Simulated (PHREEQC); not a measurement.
PHREEQC input (ion-association model, phreeqc.dat):

```
SOLUTION 1
  temp 25
  units mmol/kgw
  pH 4.08
  pe 11.1
  Na 3.38 charge
  K 0.49
  Ca 4.93
  Mg 0.00249
  Cl 0.677
  S(6) 6.58
  O(0) 0.00326
  Li 0.00739
  Zn 0.00498
END
```

Output (species under 1e-10 mol/kgw left out):

```
Initial solution 1.

-----------------------------Solution composition------------------------------

	Elements           Molality       Moles

	Ca                4.930e-03   4.930e-03
	Cl                6.770e-04   6.770e-04
	K                 4.900e-04   4.900e-04
	Li                7.390e-06   7.390e-06
	Mg                2.490e-06   2.490e-06
	Na                3.342e-03   3.342e-03  Charge balance
	O(0)              3.260e-06   3.260e-06
	S(6)              6.580e-03   6.580e-03
	Zn                4.980e-06   4.980e-06

----------------------------Description of solution----------------------------

                                       pH  =   4.080
                                       pe  =  11.100
    Specific Conductance (µS/cm,  25°C)  = 1331
                        Density (g/cm³)  =   0.99795
                               Volume (L)  =   1.00300
                        Activity of water  =   1.000
                 Ionic strength (mol/kgw)  =   2.041e-02
                       Mass of water (kg)  =   1.000e+00
                 Total alkalinity (eq/kg)  =  -1.229e-04
                       Temperature (°C)  =  25.00
                  Electrical balance (eq)  =   1.392e-10
 Percent error, 100*(Cat-|An|)/(Cat+|An|)  =   0.00
                               Iterations  =   8
                                  Total H  = 1.110126e+02
                                  Total O  = 5.553254e+01

---------------------------------Redox couples---------------------------------

	Redox couple             pe  Eh (volts)

	O(-2)/O(0)          15.9936      0.9461

----------------------------Distribution of species----------------------------

                                               Log       Log       Log    mole V
   Species          Molality    Activity  Molality  Activity     Gamma  cm³/mol

   H+              9.359e-05   8.318e-05    -4.029    -4.080    -0.051      0.00
   OH-             1.405e-10   1.217e-10    -9.852    -9.915    -0.063     -3.98
   H2O             5.551e+01   9.997e-01     1.744    -0.000     0.000     18.07
Ca            4.930e-03
   Ca+2            3.740e-03   2.189e-03    -2.427    -2.660    -0.233    -17.81
   CaSO4           1.190e-03   1.195e-03    -2.925    -2.923     0.002      7.50
   CaHSO4+         7.513e-07   6.534e-07    -6.124    -6.185    -0.061     (0)
Cl            6.770e-04
   Cl-             6.770e-04   5.871e-04    -3.169    -3.231    -0.062     18.18
   ZnCl+           3.666e-09   3.183e-09    -8.436    -8.497    -0.061    -13.89
K             4.900e-04
   K+              4.797e-04   4.157e-04    -3.319    -3.381    -0.062      9.10
   KSO4-           1.025e-05   8.969e-06    -4.989    -5.047    -0.058     34.21
Li            7.390e-06
   Li+             7.292e-06   6.397e-06    -5.137    -5.194    -0.057     -1.31
   LiSO4-          9.823e-08   8.575e-08    -7.008    -7.067    -0.059     (0)
Mg            2.490e-06
   Mg+2            1.748e-06   1.035e-06    -5.757    -5.985    -0.228    -21.50
   MgSO4           7.417e-07   7.452e-07    -6.130    -6.128     0.002      5.84
Na            3.342e-03
   Na+             3.291e-03   2.870e-03    -2.483    -2.542    -0.059     -1.32
   NaSO4-          5.050e-05   4.417e-05    -4.297    -4.355    -0.058     14.71
O(0)          3.260e-06
   O2              1.630e-06   1.638e-06    -5.788    -5.786     0.002     30.40
S(6)          6.580e-03
   SO4-2           5.298e-03   3.071e-03    -2.276    -2.513    -0.237     14.93
   CaSO4           1.190e-03   1.195e-03    -2.925    -2.923     0.002      7.50
   NaSO4-          5.050e-05   4.417e-05    -4.297    -4.355    -0.058     14.71
   HSO4-           2.855e-05   2.483e-05    -4.544    -4.605    -0.061     40.38
   KSO4-           1.025e-05   8.969e-06    -4.989    -5.047    -0.058     34.21
   ZnSO4           1.444e-06   1.450e-06    -5.841    -5.839     0.002     21.71
   CaHSO4+         7.513e-07   6.534e-07    -6.124    -6.185    -0.061     (0)
   MgSO4           7.417e-07   7.452e-07    -6.130    -6.128     0.002      5.84
   LiSO4-          9.823e-08   8.575e-08    -7.008    -7.067    -0.059     (0)
   Zn(SO4)2-2      6.328e-08   3.620e-08    -7.199    -7.441    -0.243    -12.57
Zn            4.980e-06
   Zn+2            3.469e-06   2.015e-06    -5.460    -5.696    -0.236    -25.04
   ZnSO4           1.444e-06   1.450e-06    -5.841    -5.839     0.002     21.71
   Zn(SO4)2-2      6.328e-08   3.620e-08    -7.199    -7.441    -0.243    -12.57
   ZnCl+           3.666e-09   3.183e-09    -8.436    -8.497    -0.061    -13.89

------------------------------Saturation indices-------------------------------

  Phase               SI** log IAP   log K(298 K,   1 atm)

  Gypsum           -0.59     -5.17   -4.58  CaSO4:2H2O
  H2(g)           -30.41    -33.51   -3.10  H2
  H2O(g)           -1.50     -0.00    1.50  H2O
  Halite           -7.34     -5.77    1.57  NaCl
  O2(g)            -2.89     -5.79   -2.89  O2
  Sylvite          -7.51     -6.61    0.90  KCl
  Zn(OH)2(e)       -9.04      2.46   11.50  Zn(OH)2

**For a gas, SI = log10(fugacity). Fugacity = pressure * phi / 1 atm.
  For ideal gases, phi = 1.
```

Precipitation was switched off in this run. Rows of some solids may be left out of the saturation table.
